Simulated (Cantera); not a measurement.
Input (Python, Cantera) and output of one run.

```python
import numpy as np
import cantera as ct

gas_names = """
    H2 H2O2
""".split()
cond_names = """
    HgO(s) Hg(cr) Hg(L)
""".split()


# ... load() reads the species with a 1 bar reference pressure and builds the phases ...
species = {s.name: s for s in load("nasa_gas.yaml", gas_names) + load("nasa_condensed.yaml", cond_names)}
# Each term lists the table entries of one substance; the one whose range holds T is used.
reactions = {
    '2 HgO + H2(g) = 2 Hg + H2O2(g)':
        [(-2, ['HgO(s)']), (-1, ['H2']), (2, ['Hg(cr)', 'Hg(L)']), (1, ['H2O2'])],
}


def pick(names, T):
    return next(species[n] for n in names if species[n].thermo.min_temp <= T <= species[n].thermo.max_temp)


results = []
for label, terms in reactions.items():
    print(label)
    print("     T/K   dH/kJ  dS/(J/K)   dG/kJ   log10 K")
    for T in [300, 523, 573, 623, 673, 723, 773]:
        used = [(nu, pick(names, T)) for nu, names in terms]
        dH = sum(nu * s.thermo.h(T) for nu, s in used) / 1e6
        dS = sum(nu * s.thermo.s(T) for nu, s in used) / 1e3
        dG = dH - T * dS / 1e3
        logK = -dG * 1e6 / (ct.gas_constant * T * np.log(10))
        results.append((label, T, dH, dS, dG, logK, [s.name for _, s in used]))
        print(f"{T:8g} {dH:8.1f} {dS:8.1f} {dG:8.1f} {logK:8.2f}")
```

Output:

```
2 HgO + H2(g) = 2 Hg + H2O2(g)
     T/K   dH/kJ  dS/(J/K)   dG/kJ   log10 K
     300     45.2    115.2     10.7    -1.86
     523     39.7    101.8    -13.5     1.35
     573     38.3     99.1    -18.5     1.69
     623     36.8     96.6    -23.4     1.96
     673     35.3     94.3    -28.2     2.19
     723     33.7     92.1    -32.8     2.37
     773     32.2     90.0    -37.4     2.53
```

Standard-state values (1 bar) from the NASA 1993 polynomials, evaluated with Cantera. Condensed species are held in their standard states even where they would react or evaporate.
